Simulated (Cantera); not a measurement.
An adiabatic, constant-pressure homogeneous reactor starts with 7.13 % C2H4, 19.5 % O2, 73.4 % N2, equivalence ratio 1.1, at 1823 K and 1.00 atm.

Cantera simulation using GRI-Mech 3.0 (53 species, 325 reactions); the numbers are that mechanism's predictions, not measurements. GRI-Mech 3.0 was tuned for natural gas; its chemistry of ethylene as a main component is partial and can be far from experiment.

Task: Predict: time of steepest temperature rise; temperature at 5.00 s; equilibrium temperature; x(O2) at 5.00 s; x(H2O2) at 5.00 s; x(OH) at 5.00 s; x(N2O) at 5.00 s.

Result: 
```json
{
  "time_of_steepest_temperature_rise": "12.0 µs",
  "temperature at 5.00 s": "2936 K",
  "equilibrium_temperature": "2936 K",
  "x(O2) at 5.00 s": "0.0210 (gas-phase equilibrium 0.0210)",
  "x(H2O2) at 5.00 s": "2.01e-7 (gas-phase equilibrium 2.01e-7)",
  "x(OH) at 5.00 s": "0.0242 (gas-phase equilibrium 0.0242)",
  "x(N2O) at 5.00 s": "6.75e-7 (gas-phase equilibrium 6.75e-7)"
}
```
